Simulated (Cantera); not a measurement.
What does this Cantera script print?

```python
import numpy as np
import cantera as ct

gas_names = """
    C CH CH2 CH3 CH4 CN C2 C2H C2H2,acetylene C2H2,vinylidene C2H3,vinyl CH3CN C2H4 C2H5 C2H6 CCN CNC
    C2N2 C3 C3H3,propargyl C3H4,allene C3H4,propyne C3H4,cyclo- C3H5,allyl C3H6,propylene C3H6,cyclo-
    C3H7,n-propyl C3H7,i-propyl C3H8 C4 C4H2 C4H4,1,3-cyclo- C4H6,butadiene C4H6,2-butyne C4H6,cyclo-
    C4H8,1-butene C4H8,cis2-buten C4H8,tr2-butene C4H8,isobutene C4H8,cyclo- C4H9,n-butyl C4H9,i-butyl
    C4H9,s-butyl C4H9,t-butyl C4H10,isobutane C4H10,n-butane C4N2 C5 C5H6,1,3cyclo- C5H8,cyclo-
    C5H10,1-pentene C5H10,cyclo- C5H11,pentyl C5H11,t-pentyl C5H12,n-pentane C5H12,i-pentane
    CH3C(CH3)2CH3 C6H2 C6H5,phenyl C6H6 C6H10,cyclo- C6H12,1-hexene C6H12,cyclo- C6H13,n-hexyl
    C7H7,benzyl C7H8 C7H14,1-heptene C7H15,n-heptyl C7H16,n-heptane C8H8,styrene C8H10,ethylbenz
    C8H16,1-octene C8H17,n-octyl C8H18,isooctane C8H18,n-octane C9H19,n-nonyl C10H8,naphthale
    C10H21,n-decyl C12H9,o-bipheny C12H10,bipheny H HCN HCCN HNC H2 N NH NH2 NH3 N2 N2H2 N2H4 Ti
""".split()
cond_names = """
    C(gr) C6H6(L) C7H8(L) C8H18(L),n-octa Ti(a) Ti(b) Ti(L) TiC(s) TiC(L) TiN(s) TiN(L)
""".split()


def load(file, names, dense=False):
    # The tables refer to 1 bar. Condensed volumes are neglected.
    table = {s.name: s for s in ct.Species.list_from_file(file)}
    out = []
    for n in names:
        d = dict(table[n].input_data)
        d["thermo"] = dict(d["thermo"], **{"reference-pressure": 1e5})
        if dense:
            d["equation-of-state"] = {"model": "constant-volume", "density": "1e6 g/cm^3"}
        out.append(ct.Species.from_dict(d))
    return out


gas = ct.Solution(thermo="ideal-gas", species=load("nasa_gas.yaml", gas_names))
cond = {s.name: ct.Solution(thermo="fixed-stoichiometry", species=[s], name=s.name)
        for s in load("nasa_condensed.yaml", cond_names, dense=True)}
atoms = {
    'Ti(NMe2)4': {'Ti': 1, 'C': 8, 'H': 24, 'N': 4},
    'N2': {'N': 2},
    'H2': {'H': 2},
}
top_T = {'C(gr)': 4500}  # K; cautious upper limits of use, not melting points


def equilibrate(T, P, feed):
    n = {}
    for name, mol in feed.items():
        for a, k in atoms[name].items():
            n[a] = n.get(a, 0.0) + k * mol
    gas.TPX = T, P, n
    mass = sum(n.values()) * gas.mean_molecular_weight
    gas.equilibrate("TP")
    valid = [c for c in cond.values() if c.min_temp <= T <= top_T.get(c.name, c.max_temp)]
    mix = ct.Mixture([(gas, mass / gas.mean_molecular_weight)] + [(c, 0.0) for c in valid])
    mix.T, mix.P = T, P
    mix.equilibrate("TP", solver="vcs", rtol=1e-11, max_steps=5000)
    return mix


results = []
feed = {'Ti(NMe2)4': 1, 'N2': 6.9, 'H2': 120}  # mol
T = 1850  # K
P = 100000  # Pa
mix = equilibrate(T, P, feed)
results.append((T, P, feed, dict(zip(mix.species_names, mix.species_moles))))
print(gas.report(threshold=0.001))
for i in range(1, mix.n_phases):
    print(f"{mix.phase(i).name:16s} {mix.phase_moles(i):12.5e} mol")
```

Result:

```
       temperature   1850 K
          pressure   1e+05 Pa
           density   0.024027 kg/m^3
  mean mol. weight   3.6958 kg/kmol
   phase of matter   gas

                          1 kg             1 kmol
                     ---------------   ---------------
          enthalpy        1.3141e+07        4.8568e+07  J
   internal energy        8.9794e+06        3.3186e+07  J
           entropy             52005         1.922e+05  J/K
    Gibbs function       -8.3067e+07         -3.07e+08  J
 heat capacity c_p            9170.7             33893  J/K
 heat capacity c_v              6921             25578  J/K

                      mass frac. Y      mole frac. X     chem. pot. / RT
                     ---------------   ---------------   ---------------
               HCN          0.013721         0.0018763           -26.982
                H2           0.50975           0.93449           -19.303
                N2           0.47151          0.062205           -29.458
     [  +90 minor]         0.0050151          0.001433

C(gr)             6.57300e+00 mol
Ti(b)             0.00000e+00 mol
TiC(s)            1.00000e+00 mol
TiN(s)            0.00000e+00 mol
```

Cantera equilibrium calculation (NASA polynomials, part measured and part estimated; ideal gas, pure solids and liquids). The feed counts by its element totals alone. TiC: taken at fixed stoichiometry.
